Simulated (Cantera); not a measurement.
# Reactions in the system B-Cl-H-O

Source: NASA polynomial tables (part measured, part estimated), evaluated in Cantera. Values are per mole of reaction as written; species without (g) are pure solids or liquids, kept so even where they would boil at 1 bar.

3 HBO2(g) + 3 HCl(g) → 3 H2O2(g) + 2 B + BCl3(g)

```tsv
T (K)	ΔH° (kJ)	ΔS° (J/K)	ΔG° (kJ)	log10 K
1200	1163.8	-252.0	1466.2	-63.82
1400	1168.4	-248.5	1516.3	-56.57
1600	1173.1	-245.3	1565.7	-51.11
1800	1178.0	-242.5	1614.5	-46.85
2000	1183.0	-239.9	1662.7	-43.42
```
